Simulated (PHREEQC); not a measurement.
0.27 g of hydrous ferric oxide (600 m²/g; 0.2 weak and 0.005 strong sites per Fe, Dzombak-Morel constants, diffuse double layer) in 1 kg of water with 0.05 mol/kgw of an inert sodium salt and 0.0039 mmol/kgw NaAsO2, at 25 °C; the pH is set by adding NaOH or the inert anion's acid. No oxygen is let in. CO2 from the air is kept out. Nothing may precipitate in this run.

All values are PHREEQC results (ion-association model, wateq4f.dat), not measurements.

### Question
Predict surface charge σ (C/m²), surface potential ψ (mV) at pH = 5.88, 7.38.

### Answer
| pH | surface charge σ (C/m²) | surface potential ψ (mV) |
|---|---|---|
| 5.88 | 0.098 | 104 |
| 7.38 | 0.021 | 37 |

Species that the database lacks are ignored.
